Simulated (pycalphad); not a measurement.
CALPHAD calculation (pycalphad, COST 507 light-alloy database (1999)), 1 atm. No gas phase is included, though pure Mn would boil below 2350 K. The database dates from 1999; later assessments differ in places, in temperatures and in the compounds included. Kinetics are ignored, which matters at the lower temperatures.

Task: How does the equilibrium phase assembly of Si-68.7Mn (at.%) change on cooling from 2350 K to 510 K?

Result: 
```json
[
 {"T (K)": "1513.8", "phases above": "LIQUID", "phases below": "LIQUID + MN5SI3"},
 {"T (K)": "1348.0", "phases above": "LIQUID + MN5SI3", "phases below": "MN3SI + MN5SI3"}
]
```
Changes were sought between steps of 40 K, so a narrower field can be missed.

Database names, with the compositions (at.%) that they take in these runs: MN5SI3: Mn 62 Si 38; MN3SI: Mn 75 Si 25.
